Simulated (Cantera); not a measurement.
Standard-state values (1 bar) from the NASA 1993 polynomials, evaluated with Cantera. Values are per mole of reaction as written; species without (g) are pure solids or liquids, kept so even where they would boil at 1 bar.

2 Li + 2 NH4Cl = H2(g) + 2 NH3(g) + 2 LiCl(g), with ΔH° = 145.7 kJ and ΔS° = 693.5 J/K at 300 K.

Task: How far is the shortcut ΔG° ≈ ΔH°(300 K) − T·ΔS°(300 K) from the full temperature-dependent value at 448, 473, 498, 523, 548, 573, 598, 623, 648, 673, 698 K?

Result: 
```json
[
 {"T (K)": "448", "shortcut (kJ)": "-165.0", "full (kJ)": "-162.8", "difference (kJ)": "-2.2", "difference in log10 K": "0.26", "condensed phases": "Li(s), NH4Cl(s)"},
 {"T (K)": "473", "shortcut (kJ)": "-182.3", "full (kJ)": "-178.8", "difference (kJ)": "-3.5", "difference in log10 K": "0.39", "condensed phases": "Li(l), NH4Cl(s)"},
 {"T (K)": "498", "shortcut (kJ)": "-199.7", "full (kJ)": "-194.5", "difference (kJ)": "-5.2", "difference in log10 K": "0.54", "condensed phases": "Li(l), NH4Cl(s)"},
 {"T (K)": "523", "shortcut (kJ)": "-217.0", "full (kJ)": "-210.1", "difference (kJ)": "-6.9", "difference in log10 K": "0.69", "condensed phases": "Li(l), NH4Cl(s)"},
 {"T (K)": "548", "shortcut (kJ)": "-234.3", "full (kJ)": "-225.6", "difference (kJ)": "-8.7", "difference in log10 K": "0.83", "condensed phases": "Li(l), NH4Cl(s)"},
 {"T (K)": "573", "shortcut (kJ)": "-251.7", "full (kJ)": "-241.1", "difference (kJ)": "-10.6", "difference in log10 K": "0.97", "condensed phases": "Li(l), NH4Cl(s)"},
 {"T (K)": "598", "shortcut (kJ)": "-269.0", "full (kJ)": "-256.5", "difference (kJ)": "-12.5", "difference in log10 K": "1.10", "condensed phases": "Li(l), NH4Cl(s)"},
 {"T (K)": "623", "shortcut (kJ)": "-286.4", "full (kJ)": "-271.8", "difference (kJ)": "-14.6", "difference in log10 K": "1.22", "condensed phases": "Li(l), NH4Cl(s)"},
 {"T (K)": "648", "shortcut (kJ)": "-303.7", "full (kJ)": "-287.0", "difference (kJ)": "-16.7", "difference in log10 K": "1.34", "condensed phases": "Li(l), NH4Cl(s)"},
 {"T (K)": "673", "shortcut (kJ)": "-321.0", "full (kJ)": "-302.2", "difference (kJ)": "-18.8", "difference in log10 K": "1.46", "condensed phases": "Li(l), NH4Cl(s)"},
 {"T (K)": "698", "shortcut (kJ)": "-338.4", "full (kJ)": "-317.3", "difference (kJ)": "-21.1", "difference in log10 K": "1.58", "condensed phases": "Li(l), NH4Cl(s)"}
]
```
The shortcut ignores heat capacities and the phase changes listed.
